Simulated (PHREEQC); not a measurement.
PHREEQC input (ion-association model, phreeqc.dat):

```
SOLUTION 1
  temp 25
  units mmol/kgw
  pH 7 charge
  F 8.572
  Si 0.96
  B 0.053
END
```

Output (species under 1e-10 mol/kgw left out):

```
Initial solution 1.

-----------------------------Solution composition------------------------------

	Elements           Molality       Moles

	B                 5.300e-05   5.300e-05
	F                 8.572e-03   8.572e-03
	Si                9.600e-04   9.600e-04

----------------------------Description of solution----------------------------

                                       pH  =   2.625      Charge balance
                                       pe  =   4.000
    Specific Conductance (µS/cm,  25°C)  = 881
                        Density (g/cm³)  =   0.99717
                               Volume (L)  =   1.00304
                        Activity of water  =   1.000
                 Ionic strength (mol/kgw)  =   3.371e-03
                       Mass of water (kg)  =   1.000e+00
                 Total alkalinity (eq/kg)  =  -8.572e-03
                       Temperature (°C)  =  25.00
                  Electrical balance (eq)  =   6.595e-15
 Percent error, 100*(Cat-|An|)/(Cat+|An|)  =   0.00
                               Iterations  =  16
                                  Total H  = 1.110180e+02
                                  Total O  = 5.550672e+01

----------------------------Distribution of species----------------------------

                                               Log       Log       Log    mole V
   Species          Molality    Activity  Molality  Activity     Gamma  cm³/mol

   H+              2.513e-03   2.371e-03    -2.600    -2.625    -0.025      0.00
   H2O             5.551e+01   9.999e-01     1.744    -0.000     0.000     18.07
B             5.300e-05
   H3BO3           2.820e-05   2.823e-05    -4.550    -4.549     0.000     39.23
   BF4-            2.029e-05   1.905e-05    -4.693    -4.720    -0.027     (0)
   BF3OH-          2.926e-06   2.747e-06    -5.534    -5.561    -0.027     (0)
   BF2(OH)2-       1.568e-06   1.471e-06    -5.805    -5.832    -0.027     (0)
   BF(OH)3-        8.593e-09   8.066e-09    -8.066    -8.093    -0.027     (0)
F             8.572e-03
   HF              2.551e-03   2.553e-03    -2.593    -2.593     0.000     12.50
   SiF6-2          8.580e-04   6.689e-04    -3.067    -3.175    -0.108     42.67
   F-              7.652e-04   7.178e-04    -3.116    -3.144    -0.028     -1.29
   BF4-            2.029e-05   1.905e-05    -4.693    -4.720    -0.027     (0)
   HF2-            7.490e-06   7.031e-06    -5.125    -5.153    -0.027     22.09
   BF3OH-          2.926e-06   2.747e-06    -5.534    -5.561    -0.027     (0)
   BF2(OH)2-       1.568e-06   1.471e-06    -5.805    -5.832    -0.027     (0)
   BF(OH)3-        8.593e-09   8.066e-09    -8.066    -8.093    -0.027     (0)
Si            9.600e-04
   SiF6-2          8.580e-04   6.689e-04    -3.067    -3.175    -0.108     42.67
   H4SiO4          1.020e-04   1.021e-04    -3.991    -3.991     0.000     52.08

------------------------------Saturation indices-------------------------------

  Phase               SI** log IAP   log K(298 K,   1 atm)

  Chalcedony       -0.44     -3.99   -3.55  SiO2
  H2(g)           -13.30    -16.40   -3.10  H2
  H2O(g)           -1.50     -0.00    1.50  H2O
  O2(g)           -56.69    -59.58   -2.89  O2
  Quartz           -0.01     -3.99   -3.98  SiO2
  SiO2(a)          -1.28     -3.99   -2.71  SiO2

**For a gas, SI = log10(fugacity). Fugacity = pressure * phi / 1 atm.
  For ideal gases, phi = 1.
```

Precipitation was switched off in this run. Complexes and solids missing from the database can't appear. SiF6-2 is the database's only silicon fluoride. Real BF4- forms and hydrolyses slowly; the run takes it at equilibrium. Rows of some solids may be left out of the saturation table. The pe isn't typed and stays at its default of 4, so the indices of metals, sulfur and redox gases mean little. The printed conductance leaves out ions that have no diffusion coefficient in the database.
